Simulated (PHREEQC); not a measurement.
Predominance of Ag at 25 °C: total Ag 1e-05 mol/kgw, in an inert sodium salt; pH is set by adding NaOH or an inert acid, and the ionic strength runs from 0.10 to 0.24 mol/kgw over the map. No CO2 enters from the air. The second axis is pe, inside the stability field of water, with full redox equilibrium. Solids allowed: Ag2O, AgMetal. Others were left out.  Each point names the form that holds most of the Ag.

Equilibrium calculation in PHREEQC: ion-association model, wateq4f.dat.

Task: Which form predominates at each of these points? (1) pH 1, pe 14 (Eh 0.83 V); (2) pH 1, pe 0 (Eh 0.00 V); (3) pH 2, pe 12 (Eh 0.71 V); (4) pH 7, pe -3 (Eh -0.18 V).

Result: (1) Ag+; (2) AgMetal (solid); (3) Ag+; (4) AgMetal (solid).

Phases and species missing from the database can't appear, and slow reactions may keep a real system off this map.
